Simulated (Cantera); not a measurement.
What does this Cantera script print?

```python
import numpy as np
import cantera as ct

gas_names = """
    H HO2 H2 H2O H2O2 O OH O2 O3 Si SiH SiH2 SiH3 SiH4 SiO SiO2 Si2 Si3
""".split()
cond_names = """
    H2O(s) H2O(L) Si(cr) Si(L) SiO2(Lqz) SiO2(hqz) SiO2(L)
""".split()


# ... load() reads the species with a 1 bar reference pressure and builds the phases ...
atoms = {
    'Si': {'Si': 1},
    'H2O': {'H': 2, 'O': 1},
    'H2': {'H': 2},
}
top_T = {}  # K; cautious upper limits of use, not melting points


# ... equilibrate(T, P, feed) seeds the gas with the atoms and calls Mixture.equilibrate('TP', solver="vcs", rtol=1e-11, max_steps=5000) ...
results = []
P = 220000  # Pa
for T in [1348, 1398, 1448, 1498, 1548, 1598, 1648, 1698, 1748, 1798, 1848, 1898, 1948, 1998]:
    for m in [1.4, 3, 4.6, 6.1, 7.7, 9.3, 11, 12, 14, 16, 17, 19, 20]:
        feed = {'Si': 1, 'H2O': 0.096, 'H2': m}  # mol
        mix = equilibrate(T, P, feed)
        results.append((T, P, feed, dict(zip(mix.species_names, mix.species_moles))))

for T, P, feed, n in results:
    print(f"{T:7g} {feed['H2']:10.4g}  " + (" + ".join(c for c in cond_names if n.get(c, 0) > 1e-12) or "gas only"))
```

Result:

```
   1348        1.4  Si(cr) + SiO2(hqz)
   1348          3  Si(cr) + SiO2(hqz)
   1348        4.6  Si(cr) + SiO2(hqz)
   1348        6.1  Si(cr) + SiO2(hqz)
   1348        7.7  Si(cr) + SiO2(hqz)
   1348        9.3  Si(cr) + SiO2(hqz)
   1348         11  Si(cr) + SiO2(hqz)
   1348         12  Si(cr) + SiO2(hqz)
   1348         14  Si(cr) + SiO2(hqz)
   1348         16  Si(cr) + SiO2(hqz)
   1348         17  Si(cr) + SiO2(hqz)
   1348         19  Si(cr) + SiO2(hqz)
   1348         20  Si(cr) + SiO2(hqz)
   1398        1.4  Si(cr) + SiO2(hqz)
   1398          3  Si(cr) + SiO2(hqz)
   1398        4.6  Si(cr) + SiO2(hqz)
   1398        6.1  Si(cr) + SiO2(hqz)
   1398        7.7  Si(cr) + SiO2(hqz)
   1398        9.3  Si(cr) + SiO2(hqz)
   1398         11  Si(cr) + SiO2(hqz)
   1398         12  Si(cr) + SiO2(hqz)
   1398         14  Si(cr) + SiO2(hqz)
   1398         16  Si(cr) + SiO2(hqz)
   1398         17  Si(cr) + SiO2(hqz)
   1398         19  Si(cr) + SiO2(hqz)
   1398         20  Si(cr) + SiO2(hqz)
   1448        1.4  Si(cr) + SiO2(hqz)
   1448          3  Si(cr) + SiO2(hqz)
   1448        4.6  Si(cr) + SiO2(hqz)
   1448        6.1  Si(cr) + SiO2(hqz)
   1448        7.7  Si(cr) + SiO2(hqz)
   1448        9.3  Si(cr) + SiO2(hqz)
   1448         11  Si(cr) + SiO2(hqz)
   1448         12  Si(cr) + SiO2(hqz)
   1448         14  Si(cr) + SiO2(hqz)
   1448         16  Si(cr) + SiO2(hqz)
   1448         17  Si(cr) + SiO2(hqz)
   1448         19  Si(cr) + SiO2(hqz)
   1448         20  Si(cr) + SiO2(hqz)
   1498        1.4  Si(cr) + SiO2(hqz)
   1498          3  Si(cr) + SiO2(hqz)
   1498        4.6  Si(cr) + SiO2(hqz)
   1498        6.1  Si(cr) + SiO2(hqz)
   1498        7.7  Si(cr) + SiO2(hqz)
   1498        9.3  Si(cr) + SiO2(hqz)
   1498         11  Si(cr) + SiO2(hqz)
   1498         12  Si(cr) + SiO2(hqz)
   1498         14  Si(cr) + SiO2(hqz)
   1498         16  Si(cr) + SiO2(hqz)
   1498         17  Si(cr) + SiO2(hqz)
   1498         19  Si(cr) + SiO2(hqz)
   1498         20  Si(cr) + SiO2(hqz)
   1548        1.4  Si(cr) + SiO2(hqz)
   1548          3  Si(cr) + SiO2(hqz)
   1548        4.6  Si(cr) + SiO2(hqz)
   1548        6.1  Si(cr) + SiO2(hqz)
   1548        7.7  Si(cr) + SiO2(hqz)
   1548        9.3  Si(cr) + SiO2(hqz)
   1548         11  Si(cr) + SiO2(hqz)
   1548         12  Si(cr) + SiO2(hqz)
   1548         14  Si(cr) + SiO2(hqz)
   1548         16  Si(cr) + SiO2(hqz)
   1548         17  Si(cr) + SiO2(hqz)
   1548         19  Si(cr) + SiO2(hqz)
   1548         20  Si(cr) + SiO2(hqz)
   1598        1.4  Si(cr) + SiO2(hqz)
   1598          3  Si(cr) + SiO2(hqz)
   1598        4.6  Si(cr) + SiO2(hqz)
   1598        6.1  Si(cr) + SiO2(hqz)
   1598        7.7  Si(cr) + SiO2(hqz)
   1598        9.3  Si(cr) + SiO2(hqz)
   1598         11  Si(cr) + SiO2(hqz)
   1598         12  Si(cr) + SiO2(hqz)
   1598         14  Si(cr) + SiO2(hqz)
   1598         16  Si(cr) + SiO2(hqz)
   1598         17  Si(cr) + SiO2(hqz)
   1598         19  Si(cr) + SiO2(hqz)
   1598         20  Si(cr) + SiO2(hqz)
   1648        1.4  Si(cr) + SiO2(hqz)
   1648          3  Si(cr) + SiO2(hqz)
   1648        4.6  Si(cr) + SiO2(hqz)
   1648        6.1  Si(cr) + SiO2(hqz)
   1648        7.7  Si(cr) + SiO2(hqz)
   1648        9.3  Si(cr) + SiO2(hqz)
   1648         11  Si(cr) + SiO2(hqz)
   1648         12  Si(cr) + SiO2(hqz)
   1648         14  Si(cr) + SiO2(hqz)
   1648         16  Si(cr) + SiO2(hqz)
   1648         17  Si(cr) + SiO2(hqz)
   1648         19  Si(cr) + SiO2(hqz)
   1648         20  Si(cr) + SiO2(hqz)
   1698        1.4  Si(L) + SiO2(L)
   1698          3  Si(L) + SiO2(L)
   1698        4.6  Si(L) + SiO2(L)
   1698        6.1  Si(L) + SiO2(L)
   1698        7.7  Si(L) + SiO2(L)
   1698        9.3  Si(L) + SiO2(L)
   1698         11  Si(L) + SiO2(L)
   1698         12  Si(L) + SiO2(L)
   1698         14  Si(L) + SiO2(L)
   1698         16  Si(L) + SiO2(L)
   1698         17  Si(L)
   1698         19  Si(L)
   1698         20  Si(L)
   1748        1.4  Si(L) + SiO2(L)
   1748          3  Si(L) + SiO2(L)
   1748        4.6  Si(L) + SiO2(L)
   1748        6.1  Si(L) + SiO2(L)
   1748        7.7  Si(L) + SiO2(L)
   1748        9.3  Si(L)
   1748         11  Si(L)
   1748         12  Si(L)
   1748         14  Si(L)
   1748         16  Si(L)
   1748         17  Si(L)
   1748         19  Si(L)
   1748         20  Si(L)
   1798        1.4  Si(L) + SiO2(L)
   1798          3  Si(L) + SiO2(L)
   1798        4.6  Si(L) + SiO2(L)
   1798        6.1  Si(L)
   1798        7.7  Si(L)
   1798        9.3  Si(L)
   1798         11  Si(L)
   1798         12  Si(L)
   1798         14  Si(L)
   1798         16  Si(L)
   1798         17  Si(L)
   1798         19  Si(L)
   1798         20  Si(L)
   1848        1.4  Si(L) + SiO2(L)
   1848          3  Si(L)
   1848        4.6  Si(L)
   1848        6.1  Si(L)
   1848        7.7  Si(L)
   1848        9.3  Si(L)
   1848         11  Si(L)
   1848         12  Si(L)
   1848         14  Si(L)
   1848         16  Si(L)
   1848         17  Si(L)
   1848         19  Si(L)
   1848         20  Si(L)
   1898        1.4  Si(L) + SiO2(L)
   1898          3  Si(L)
   1898        4.6  Si(L)
   1898        6.1  Si(L)
   1898        7.7  Si(L)
   1898        9.3  Si(L)
   1898         11  Si(L)
   1898         12  Si(L)
   1898         14  Si(L)
   1898         16  Si(L)
   1898         17  Si(L)
   1898         19  Si(L)
   1898         20  Si(L)
   1948        1.4  Si(L)
   1948          3  Si(L)
   1948        4.6  Si(L)
   1948        6.1  Si(L)
   1948        7.7  Si(L)
   1948        9.3  Si(L)
   1948         11  Si(L)
   1948         12  Si(L)
   1948         14  Si(L)
   1948         16  Si(L)
   1948         17  Si(L)
   1948         19  Si(L)
   1948         20  Si(L)
   1998        1.4  Si(L)
   1998          3  Si(L)
   1998        4.6  Si(L)
   1998        6.1  Si(L)
   1998        7.7  Si(L)
   1998        9.3  Si(L)
   1998         11  Si(L)
   1998         12  Si(L)
   1998         14  Si(L)
   1998         16  Si(L)
   1998         17  Si(L)
   1998         19  Si(L)
   1998         20  Si(L)
```

Equilibrium computed with Cantera from the NASA thermochemical tables; the gas is ideal and each condensed phase is pure. Each liquid is taken as pure. Mutual solubility and eutectic melting of coexisting phases are not modelled. The tables hold silica as quartz up to 1696 K and as liquid above; real silica turns to tridymite and cristobalite and melts near 1996 K. Gases not in the tables: Si(OH)4.
